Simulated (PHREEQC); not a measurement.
PHREEQC input (ion-association model, phreeqc.dat):

```
SOLUTION 1
  temp 25
  units mmol/kgw
  pH 7 charge
  Br 56
  Zn 28
END
```

Output:

```
Initial solution 1.

-----------------------------Solution composition------------------------------

	Elements           Molality       Moles

	Br                5.600e-02   5.600e-02
	Zn                2.800e-02   2.800e-02

----------------------------Description of solution----------------------------

                                       pH  =   5.446      Charge balance
                                       pe  =   4.000
    Specific Conductance (µS/cm,  25°C)  = 5686
                        Density (g/cm³)  =   1.00263
                               Volume (L)  =   1.00366
                        Activity of water  =   0.999
                 Ionic strength (mol/kgw)  =   8.367e-02
                       Mass of water (kg)  =   1.000e+00
                 Total alkalinity (eq/kg)  =   1.846e-13
                       Temperature (°C)  =  25.00
                  Electrical balance (eq)  =   1.344e-11
 Percent error, 100*(Cat-|An|)/(Cat+|An|)  =   0.00
                               Iterations  =   6
                                  Total H  = 1.110124e+02
                                  Total O  = 5.550622e+01

----------------------------Distribution of species----------------------------

                                               Log       Log       Log    mole V
   Species          Molality    Activity  Molality  Activity     Gamma  cm³/mol

   H+              4.303e-06   3.583e-06    -5.366    -5.446    -0.080      0.00
   OH-             3.640e-09   2.821e-09    -8.439    -8.550    -0.111     -3.77
   H2O             5.551e+01   9.986e-01     1.744    -0.001     0.000     18.07
Br            5.600e-02
   Br-             5.584e-02   4.287e-02    -1.253    -1.368    -0.115     24.79
   ZnBr+           1.579e-04   1.249e-04    -3.802    -3.903    -0.102     (0)
   ZnBr2           2.091e-06   2.132e-06    -5.680    -5.671     0.008     (0)
H(0)          1.783e-22
   H2              8.916e-23   9.090e-23   -22.050   -22.041     0.008     28.61
O(0)          0.000e+00
   O2              0.000e+00   0.000e+00   -48.307   -48.298     0.008     30.40
Zn            2.800e-02
   Zn+2            2.784e-02   1.108e-02    -1.555    -1.955    -0.400    -24.73
   ZnBr+           1.579e-04   1.249e-04    -3.802    -3.903    -0.102     (0)
   ZnOH+           4.278e-06   3.386e-06    -5.369    -5.470    -0.102     (0)
   ZnBr2           2.091e-06   2.132e-06    -5.680    -5.671     0.008     (0)
   Zn(OH)2         1.063e-08   1.083e-08    -7.974    -7.965     0.008     (0)
   Zn(OH)3-        1.206e-14   9.547e-15   -13.919   -14.020    -0.102     (0)
   Zn(OH)4-2       1.075e-21   4.217e-22   -20.969   -21.375    -0.407     (0)

------------------------------Saturation indices-------------------------------

  Phase               SI** log IAP   log K(298 K,   1 atm)

  H2(g)           -18.94    -22.04   -3.10  H2
  H2O(g)           -1.50     -0.00    1.50  H2O
  O2(g)           -45.41    -48.30   -2.89  O2
  Zn(OH)2(e)       -2.57      8.93   11.50  Zn(OH)2

**For a gas, SI = log10(fugacity). Fugacity = pressure * phi / 1 atm.
  For ideal gases, phi = 1.
```

No solid was allowed to form. Rows of some solids may be left out of the saturation table. The pe isn't typed and stays at its default of 4, so the indices of metals, sulfur and redox gases mean little.
